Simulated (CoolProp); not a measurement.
The fluid at 338.38 K and 0.948 MPa is compressed adiabatically to 5.34 MPa with isentropic efficiency 0.6. The same conditions are run with several fluids, on thermodynamics alone (safety and materials aside).

Values from CoolProp's reference Helmholtz-energy equation of state of each fluid (C3F8 (R218): Lemmon 2006; R22: Kamei 1995; carbonyl sulfide: Lemmon 2006; R125: Lemmon 2005; R1123: Akasaka 2020).

```tsv
fluid	work (kJ/kg)	final temperature (K)	final phase	final density (kg/m³)
C3F8 (R218)	32.0	405.4	supercritical	508
R22	91.3	479.8	supercritical	[?]
carbonyl sulfide	144	[?]	gas	78.3
R125	60.3	[?]	supercritical	233
R1123	97.0	454.6	supercritical	133
```

Problem. Complete the blanks.

Solution. 
- R22, final density (kg/m³): 136
- carbonyl sulfide, final temperature (K): 540.3
- R125, final temperature (K): 427.1
